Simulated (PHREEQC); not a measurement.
# Spent oxide etchant: speciation

Dissolve 23 mmol/kgw NH4HF2, 7 mmol/kgw (NH4)2SiF6, 5.1 mmol/kgw H3PO4 and 1.6 mmol/kgw H2SO4 at 67 °C. Closed to the air; pH follows from the charge balance.

The numbers come from PHREEQC with the ion-association model, wateq4f.dat.

Q: Give the saturation index SI = log(IAP/K) of Quartz (SiO2), Chalcedony (SiO2), SiO2(a) (SiO2), before anything precipitates. Which could form?

A: Quartz -3.55; Chalcedony -3.86; SiO2(a) -4.58. All of them are undersaturated. (pH 3.16.)

H3PO4, which wateq4f.dat lacks, is added to it with the constant of phreeqc.dat. Away from 25 °C the constants follow the database's enthalpies or fits; those with neither stay at their 25 °C values. SiF6-2 is the database's only silicon fluoride.

A positive SI says that a solid can form, not how fast.
